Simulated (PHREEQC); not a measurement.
Dissolve 2.5 mol/kgw LiBr, 2.4 mol/kgw MgSO4 and 0.00064 mol/kgw H4SiO4 at 20 °C. Closed to the air; pH follows from the charge balance.

Equilibrium calculation in PHREEQC: Pitzer model, pitzer.dat.

Problem. Give the saturation index SI = log(IAP/K) of SiO2(a) (SiO2), Kieserite (MgSO4:H2O), before anything precipitates. Which could form?

Solution. SiO2(a) +0.40; Kieserite -0.78. Supersaturated: SiO2(a). (pH 5.32.)

In brines, pH and single-ion activities rest on the MacInnes convention.

A positive SI says that a solid can form, not how fast.
